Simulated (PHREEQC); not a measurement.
Part of a PHREEQC output (ion-association model, wateq4f.dat) (species under 1e-09 mol/kgw left out):

```
Initial solution 1.

-----------------------------Solution composition------------------------------

	Elements           Molality       Moles

	B                 1.280e-04   1.280e-04
	Cl                2.600e-03   2.600e-03
	N(-3)             2.600e-03   2.600e-03
	Na                6.400e-05   6.400e-05

----------------------------Description of solution----------------------------

                                       pH  =   7.643      Charge balance
                                       pe  =   4.000
                        Activity of water  =   1.000
                 Ionic strength (mol/kgw)  =   2.604e-03
                       Mass of water (kg)  =   1.000e+00
                 Total alkalinity (eq/kg)  =   6.400e-05
                       Temperature (°C)  =  25.00
                  Electrical balance (eq)  =  -6.695e-13
 Percent error, 100*(Cat-|An|)/(Cat+|An|)  =  -0.00
                               Iterations  =   6
                                  Total H  = 1.110232e+02
                                  Total O  = 5.550660e+01

----------------------------Distribution of species----------------------------

                                               Log       Log       Log    mole V
   Species          Molality    Activity  Molality  Activity     Gamma  cm³/mol

   OH-             4.661e-07   4.405e-07    -6.332    -6.356    -0.025     (0)
   H+              2.394e-08   2.273e-08    -7.621    -7.643    -0.023      0.00
   H2O             5.551e+01   9.999e-01     1.744    -0.000     0.000     18.07
B             1.280e-04
   H3BO3           1.247e-04   1.247e-04    -3.904    -3.904     0.000     (0)
   H2BO3-          3.345e-06   3.158e-06    -5.476    -5.501    -0.025     (0)
Cl            2.600e-03
   Cl-             2.600e-03   2.457e-03    -2.585    -2.610    -0.025     (0)
N(-3)         2.600e-03
   NH4+            2.540e-03   2.401e-03    -2.595    -2.620    -0.024     (0)
   NH3             6.021e-05   6.021e-05    -4.220    -4.220     0.000     (0)
Na            6.400e-05
   Na+             6.400e-05   6.053e-05    -4.194    -4.218    -0.024     (0)

------------------------------Saturation indices-------------------------------

  Phase               SI** log IAP   log K(298 K,   1 atm)

  H2(g)           -23.29    -26.44   -3.15  H2
  H2O(g)           -1.51     -0.00    1.51  H2O
  Halite           -8.41     -6.83    1.58  NaCl
  NH3(g)           -5.99     -4.22    1.77  NH3
  O2(g)           -36.61    -39.51   -2.89  O2

**For a gas, SI = log10(fugacity). Fugacity = pressure * phi / 1 atm.
  For ideal gases, phi = 1.
```

Q: What share of the N does its main species hold, and what mean charge does dissolved N carry?

A: NH4+ holds 98 % of the N; over all its species the charge per N is 0.98.

This is a speciation only: nothing precipitates in the calculation. Rows of some solids may be left out of the saturation table. The pe isn't typed and stays at its default of 4, so the indices of metals, sulfur and redox gases mean little.
